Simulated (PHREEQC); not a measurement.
PHREEQC input (ion-association model, wateq4f.dat):

```
SOLUTION 1
  temp 26
  units mol/kgw
  pH 7 charge
  F 0.1215
  Na 0.12
END
```

Output:

```
Initial solution 1.

-----------------------------Solution composition------------------------------

	Elements           Molality       Moles

	F                 1.215e-01   1.215e-01
	Na                1.200e-01   1.200e-01

----------------------------Description of solution----------------------------

                                       pH  =   5.101      Charge balance
                                       pe  =   4.000
                        Activity of water  =   0.996
                 Ionic strength (mol/kgw)  =   1.157e-01
                       Mass of water (kg)  =   1.000e+00
                 Total alkalinity (eq/kg)  =  -1.500e-03
                       Temperature (°C)  =  26.00
                  Electrical balance (eq)  =  -4.528e-12
 Percent error, 100*(Cat-|An|)/(Cat+|An|)  =  -0.00
                               Iterations  =   5
                                  Total H  = 1.110139e+02
                                  Total O  = 5.550622e+01

----------------------------Distribution of species----------------------------

                                               Log       Log       Log    mole V
   Species          Molality    Activity  Molality  Activity     Gamma  cm³/mol

   H+              9.680e-06   7.930e-06    -5.014    -5.101    -0.087      0.00
   OH-             1.807e-09   1.356e-09    -8.743    -8.868    -0.125     (0)
   H2O             5.551e+01   9.960e-01     1.744    -0.002     0.000     18.07
F             1.215e-01
   F-              1.152e-01   8.642e-02    -0.939    -1.063    -0.125     (0)
   NaF             4.333e-03   4.450e-03    -2.363    -2.352     0.012     (0)
   HF              1.019e-03   1.046e-03    -2.992    -2.980     0.012     (0)
   HF2-            4.661e-04   3.496e-04    -3.332    -3.456    -0.125     (0)
   H2F2            2.680e-06   2.752e-06    -5.572    -5.560     0.012     (0)
H(0)          8.583e-22
   H2              4.292e-22   4.407e-22   -21.367   -21.356     0.012     (0)
Na            1.200e-01
   Na+             1.157e-01   8.950e-02    -0.937    -1.048    -0.111     (0)
   NaF             4.333e-03   4.450e-03    -2.363    -2.352     0.012     (0)
O(0)          0.000e+00
   O2              0.000e+00   0.000e+00   -49.362   -49.350     0.012     (0)

------------------------------Saturation indices-------------------------------

  Phase               SI** log IAP   log K(299 K,   1 atm)

  H2(g)           -18.20    -21.36   -3.15  H2
  H2O(g)           -1.49     -0.00    1.48  H2O
  O2(g)           -46.45    -49.35   -2.90  O2

**For a gas, SI = log10(fugacity). Fugacity = pressure * phi / 1 atm.
  For ideal gases, phi = 1.
```

No solid was allowed to form. Species that the database lacks are ignored. Rows of some solids may be left out of the saturation table. The pe isn't typed and stays at its default of 4, so the indices of metals, sulfur and redox gases mean little.
